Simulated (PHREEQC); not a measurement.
Part of a PHREEQC output (ion-association model, wateq4f.dat) (species under 1e-09 mol/kgw left out):

```
Initial solution 1.

-----------------------------Solution composition------------------------------

	Elements           Molality       Moles

	B                 5.000e-04   5.000e-04
	C(4)              3.700e-03   3.700e-03
	Na                8.940e-02   8.940e-02
	S(6)              4.100e-02   4.100e-02

----------------------------Description of solution----------------------------

                                       pH  =   9.193      Charge balance
                                       pe  =   4.000
                        Activity of water  =   0.998
                 Ionic strength (mol/kgw)  =   1.163e-01
                       Mass of water (kg)  =   1.000e+00
                 Total alkalinity (eq/kg)  =   7.400e-03
                       Total CO2 (mol/kg)  =   3.700e-03
                       Temperature (°C)  =  90.00
                  Electrical balance (eq)  =   7.791e-14
 Percent error, 100*(Cat-|An|)/(Cat+|An|)  =   0.00
                               Iterations  =   6
                                  Total H  = 1.110155e+02
                                  Total O  = 5.568362e+01

----------------------------Distribution of species----------------------------

                                               Log       Log       Log    mole V
   Species          Molality    Activity  Molality  Activity     Gamma  cm³/mol

   OH-             8.017e-04   5.782e-04    -3.096    -3.238    -0.142     (0)
   H2O             5.551e+01   9.978e-01     1.744    -0.001     0.000     18.66
B             5.000e-04
   H2BO3-          3.886e-04   2.722e-04    -3.410    -3.565    -0.155     (0)
   H3BO3           1.114e-04   1.144e-04    -3.953    -3.942     0.012     (0)
C(4)          3.700e-03
   NaCO3-          2.202e-03   1.660e-03    -2.657    -2.780    -0.123     (0)
   HCO3-           1.159e-03   8.736e-04    -2.936    -3.059    -0.123     (0)
   CO3-2           3.094e-04   9.993e-05    -3.510    -4.000    -0.491     (0)
   NaHCO3          2.891e-05   2.970e-05    -4.539    -4.527     0.012     (0)
   CO2             1.304e-06   1.339e-06    -5.885    -5.873     0.012     (0)
Na            8.940e-02
   Na+             8.109e-02   6.045e-02    -1.091    -1.219    -0.128     (0)
   NaSO4-          6.084e-03   4.587e-03    -2.216    -2.339    -0.123     (0)
   NaCO3-          2.202e-03   1.660e-03    -2.657    -2.780    -0.123     (0)
   NaHCO3          2.891e-05   2.970e-05    -4.539    -4.527     0.012     (0)
S(6)          4.100e-02
   SO4-2           3.492e-02   1.079e-02    -1.457    -1.967    -0.510     (0)
   NaSO4-          6.084e-03   4.587e-03    -2.216    -2.339    -0.123     (0)
   HSO4-           4.979e-09   3.682e-09    -8.303    -8.434    -0.131     (0)

------------------------------Saturation indices-------------------------------

  Phase               SI** log IAP   log K(363 K,   1 atm)

  CO2(g)           -3.93     -5.87   -1.94  CO2
  H2(g)           -26.39    -29.77   -3.38  H2
  H2O(g)           -0.13     -0.00    0.13  H2O
  Mirabilite       -5.79     -4.41    1.38  Na2SO4:10H2O
  Nahcolite        -4.22     -4.28   -0.06  NaHCO3
  Natron           -7.20     -6.45    0.75  Na2CO3:10H2O
  O2(g)           -12.51    -15.62   -3.11  O2
  Thenardite       -4.15     -4.40   -0.25  Na2SO4
  Thermonatrite    -6.20     -6.44   -0.24  Na2CO3:H2O
  Trona            -7.56    -10.72   -3.16  NaHCO3:Na2CO3:2H2O

**For a gas, SI = log10(fugacity). Fugacity = pressure * phi / 1 atm.
  For ideal gases, phi = 1.
```

### Question
What share of the B does its main species hold, and what mean charge does dissolved B carry?

### Answer
H2BO3- holds 78 % of the B; over all its species the charge per B is -0.78.

Precipitation was switched off in this run. At this temperature some constants are extrapolated from 25 °C, and those without enthalpy data are left unchanged. Rows of some solids may be left out of the saturation table. The pe isn't typed and stays at its default of 4, so the indices of metals, sulfur and redox gases mean little. Solids whose constants lack an enthalpy keep their 25 °C log K in the table.
